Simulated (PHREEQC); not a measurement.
Dissolve 0.021 mol/kgw ZnSO4, 0.0035 mol/kgw MgSO4 and 4.3e-05 mol/kgw Na2SO4 at 25 °C. Closed to the air; pH follows from the charge balance.

Equilibrium calculation in PHREEQC: ion-association model, wateq4f.dat.

```
quantity                      before    after
---------------------------  -------  -------
pH                              5.69     6.24
ionic strength (mol/kgw)      0.0575   0.0551
SO4-2 (mol/kgw)               0.0135   0.0126
Mg+2 (mol/kgw)               0.00212  0.00216
MgSO4 (mol/kgw)              0.00138  0.00134
NaSO4- (mol/kgw)             2.49e-6  2.36e-6
SI of Epsomite (MgSO4:7H2O)    -3.09    -3.10
SI of Brucite (Mg(OH)2)        -8.46    -7.35
```

Name the change that produced these shifts.
(A) diluted 10-fold with water
(B) ZnSO4 replaced by CdSO4 at the same molality
(C) ZnSO4 left out
(D) temperature from 25 to 35 °C
(E) ZnSO4 replaced by K2SO4 at the same molality

B, ZnSO4 replaced by CdSO4 at the same molality

Precipitation was switched off in this run.
